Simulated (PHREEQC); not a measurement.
Part of a PHREEQC output (ion-association model, phreeqc.dat) (species under 1e-09 mol/kgw left out):

```
Initial solution 1.

-----------------------------Solution composition------------------------------

	Elements           Molality       Moles

	C(4)              5.200e-03   5.200e-03
	K                 5.200e-03   5.200e-03

----------------------------Description of solution----------------------------

                                       pH  =   8.201      Charge balance
                                       pe  =   4.000
    Specific Conductance (µS/cm,  35°C)  = 722
                        Density (g/cm³)  =   0.99437
                               Volume (L)  =   1.00619
                        Activity of water  =   1.000
                 Ionic strength (mol/kgw)  =   5.257e-03
                       Mass of water (kg)  =   1.000e+00
                 Total alkalinity (eq/kg)  =   5.200e-03
                       Total CO2 (mol/kg)  =   5.200e-03
                       Temperature (°C)  =  35.00
                  Electrical balance (eq)  =  -4.585e-11
 Percent error, 100*(Cat-|An|)/(Cat+|An|)  =  -0.00
                               Iterations  =   5
                                  Total H  = 1.110175e+02
                                  Total O  = 5.552176e+01

----------------------------Distribution of species----------------------------

                                               Log       Log       Log    mole V
   Species          Molality    Activity  Molality  Activity     Gamma  cm³/mol

   OH-             3.598e-06   3.321e-06    -5.444    -5.479    -0.035     -3.80
   H+              6.760e-09   6.295e-09    -8.170    -8.201    -0.031      0.00
   H2O             5.551e+01   9.998e-01     1.744    -0.000     0.000     18.12
C(4)          5.200e-03
   HCO3-           5.083e-03   4.707e-03    -2.294    -2.327    -0.033     25.31
   CO2             6.046e-05   6.053e-05    -4.219    -4.218     0.001     34.92
   CO3-2           5.687e-05   4.183e-05    -4.245    -4.378    -0.133     -4.70
K             5.200e-03
   K+              5.200e-03   4.801e-03    -2.284    -2.319    -0.035      9.32

------------------------------Saturation indices-------------------------------

  Phase               SI** log IAP   log K(308 K,   1 atm)

  CO2(g)           -2.64     -4.22   -1.58  CO2
  H2(g)           -24.47    -27.59   -3.12  H2
  H2O(g)           -1.26     -0.00    1.26  H2O
  O2(g)           -31.11    -34.07   -2.96  O2

**For a gas, SI = log10(fugacity). Fugacity = pressure * phi / 1 atm.
  For ideal gases, phi = 1.
```

Problem. What share of the C does its main species hold, and what mean charge does dissolved C carry?

Solution. HCO3- holds 98 % of the C; over all its species the charge per C is -1.00.

No solid was allowed to form. Rows of some solids may be left out of the saturation table. The pe isn't typed and stays at its default of 4, so the indices of metals, sulfur and redox gases mean little. Solids whose constants lack an enthalpy keep their 25 °C log K in the table.
